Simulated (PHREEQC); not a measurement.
Dissolve 23 mmol/kgw TMAH, 0.375 mmol/kgw NaAlO2 and 64 mmol/kgw Na2CO3 at 25 °C. Closed to the air; pH follows from the charge balance.

All values are PHREEQC results (ion-association model, phreeqc.dat), not measurements.

Task: Give the saturation index SI = log(IAP/K) of Al(OH)3(a) (Al(OH)3), Gibbsite (Al(OH)3), before anything precipitates. Which could form?

Result: Al(OH)3(a) -3.91; Gibbsite -1.22. All of them are undersaturated. (pH 12.22.)

(CH3)4N+ isn't in the database: it is added as a free cation with an ion size of 4 Å.

A positive SI says that a solid can form, not how fast.
